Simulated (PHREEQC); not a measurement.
Part of a PHREEQC output (ion-association model, wateq4f.dat) (species under 1e-09 mol/kgw left out):

```
Initial solution 1.

-----------------------------Solution composition------------------------------

	Elements           Molality       Moles

	B                 6.800e-04   6.800e-04
	Cl                1.960e-02   1.960e-02
	Cu(2)             9.800e-03   9.800e-03
	S(6)              2.200e-03   2.200e-03

----------------------------Description of solution----------------------------

                                       pH  =   2.491      Charge balance
                                       pe  =   4.000
                        Activity of water  =   0.999
                 Ionic strength (mol/kgw)  =   2.935e-02
                       Mass of water (kg)  =   1.000e+00
                 Total alkalinity (eq/kg)  =  -4.400e-03
                       Temperature (°C)  =  75.00
                  Electrical balance (eq)  =   1.132e-12
 Percent error, 100*(Cat-|An|)/(Cat+|An|)  =   0.00
                               Iterations  =   7
                                  Total H  = 1.110189e+02
                                  Total O  = 5.551706e+01

----------------------------Distribution of species----------------------------

                                               Log       Log       Log    mole V
   Species          Molality    Activity  Molality  Activity     Gamma  cm³/mol

   H+              3.736e-03   3.227e-03    -2.428    -2.491    -0.064      0.00
   H2O             5.551e+01   9.994e-01     1.744    -0.000     0.000     18.48
B             6.800e-04
   H3BO3           6.800e-04   6.846e-04    -3.167    -3.165     0.003     (0)
Cl            1.960e-02
   Cl-             1.801e-02   1.498e-02    -1.745    -1.825    -0.080     (0)
   CuCl+           1.559e-03   1.301e-03    -2.807    -2.886    -0.079     (0)
   CuCl2           1.652e-05   1.663e-05    -4.782    -4.779     0.003     (0)
   CuCl3-          2.262e-09   1.887e-09    -8.646    -8.724    -0.079     (0)
Cu(2)         9.800e-03
   Cu+2            7.685e-03   3.966e-03    -2.114    -2.402    -0.287     (0)
   CuCl+           1.559e-03   1.301e-03    -2.807    -2.886    -0.079     (0)
   CuSO4           5.389e-04   5.425e-04    -3.268    -3.266     0.003     (0)
   CuCl2           1.652e-05   1.663e-05    -4.782    -4.779     0.003     (0)
   CuOH+           1.472e-08   1.228e-08    -7.832    -7.911    -0.079     (0)
   Cu2(OH)2+2      9.470e-09   4.634e-09    -8.024    -8.334    -0.310     (0)
   CuCl3-          2.262e-09   1.887e-09    -8.646    -8.724    -0.079     (0)
S(6)          2.200e-03
   SO4-2           9.975e-04   4.984e-04    -3.001    -3.302    -0.301     (0)
   HSO4-           6.636e-04   5.561e-04    -3.178    -3.255    -0.077     (0)
   CuSO4           5.389e-04   5.425e-04    -3.268    -3.266     0.003     (0)

------------------------------Saturation indices-------------------------------

  Phase               SI** log IAP   log K(348 K,   1 atm)

  Antlerite        -8.83     -0.54    8.29  Cu3(OH)4SO4
  Atacamite        -4.53      0.84    5.37  Cu2(OH)3Cl
  Brochantite     -13.30      2.04   15.34  Cu4(OH)6SO4
  Chalcanthite     -3.22     -5.71   -2.49  CuSO4:5H2O
  Cu(OH)2          -4.45      2.58    7.03  Cu(OH)2
  CuOCuSO4        -10.91     -3.12    7.79  CuO:CuSO4
  CuSO4            -6.80     -5.70    1.10  CuSO4
  H2(g)           -12.98    -16.32   -3.34  H2
  H2O(g)           -0.40     -0.00    0.40  H2O
  Langite         -10.58      2.04   12.62  Cu4(OH)6SO4:H2O
  Melanothallite   -8.48     -6.05    2.43  CuCl2
  O2(g)           -42.83    -45.93   -3.10  O2
  Tenorite         -3.44      2.58    6.02  CuO

**For a gas, SI = log10(fugacity). Fugacity = pressure * phi / 1 atm.
  For ideal gases, phi = 1.
```

Task: What share of the Cu does its main species hold, and what mean charge does dissolved Cu carry?

Result: Cu+2 holds 78 % of the Cu; over all its species the charge per Cu is 1.73.

No solid was allowed to form. Complexes and solids missing from the database can't appear. At this temperature some constants are extrapolated from 25 °C, and those without enthalpy data are left unchanged. Rows of some solids may be left out of the saturation table. The pe isn't typed and stays at its default of 4, so the indices of metals, sulfur and redox gases mean little. Solids whose constants lack an enthalpy keep their 25 °C log K in the table.
